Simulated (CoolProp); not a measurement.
A simple Rankine cycle with R1234yf: condensing at 310.15 K, boiler at 2.57 MPa, turbine inlet 356.1 K, turbine efficiency 0.9, pump efficiency 0.7, no recuperator. Each further row changes one setting.

Values from CoolProp's reference Helmholtz-energy equation of state, Lemmon 2022.

```tsv
case	thermal efficiency (%)	net work (kJ/kg)	heat in (kJ/kg)	turbine exit temperature (K)	volume ratio over the turbine
as stated	8.4	12.7	151	312.6	3.39
turbine inlet 376.1 K	8.7	16.0	183	338.9	3.03
condensing temperature 302.15 K	9.9	16.0	162	305.7	4.26
boiler pressure 1.8 MPa	6.1	10.4	171	333.3	2.02
turbine efficiency 0.8	7.3	11.0	151	314.1	3.43
```
